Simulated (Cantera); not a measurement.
Standard-state values (1 bar) from the NASA 1993 polynomials, evaluated with Cantera. Values are per mole of reaction as written; species without (g) are pure solids or liquids, kept so even where they would boil at 1 bar.

H2O(g) + Li2O → 2 LiOH

| T (K) | ΔH° (kJ) | ΔS° (J/K) | ΔG° (kJ) | log10 K | condensed phases |
|---|---|---|---|---|---|
| 525 | -125.2 | -130.9 | -56.5 | 5.62 | Li2O(s), LiOH(s) |
| 675 | -121.3 | -124.3 | -37.4 | 2.89 | Li2O(s), LiOH(s) |
| 825 | ? | ? | ? | ? | Li2O(s), LiOH(l) |
| 975 | -65.4 | -51.1 | -15.6 | 0.83 | Li2O(s), LiOH(l) |
| 1125 | ? | ? | ? | ? | Li2O(s), LiOH(l) |
| 1275 | ? | ? | ? | ? | Li2O(s), LiOH(l) |
| 1425 | ? | ? | ? | ? | Li2O(s), LiOH(l) |
| 1575 | -43.4 | -32.8 | 8.3 | -0.28 | Li2O(s), LiOH(l) |
| 1725 | -39.3 | -30.4 | 13.0 | -0.39 | Li2O(s), LiOH(l) |
| 1875 | -94.2 | -60.1 | 18.5 | -0.51 | Li2O(l), LiOH(l) |

### Question
What belongs in the gaps?

### Answer

- 825, ΔH° (kJ): -73.0
- 825, ΔS° (J/K): -59.6
- 825, ΔG° (kJ): -23.8
- 825, log10 K: 1.51
- 1125, ΔH° (kJ): -59.0
- 1125, ΔS° (J/K): -44.6
- 1125, ΔG° (kJ): -8.8
- 1125, log10 K: 0.41
- 1275, ΔH° (kJ): -53.2
- 1275, ΔS° (J/K): -39.7
- 1275, ΔG° (kJ): -2.5
- 1275, log10 K: 0.10
- 1425, ΔH° (kJ): -48.0
- 1425, ΔS° (J/K): -35.9
- 1425, ΔG° (kJ): 3.2
- 1425, log10 K: -0.12
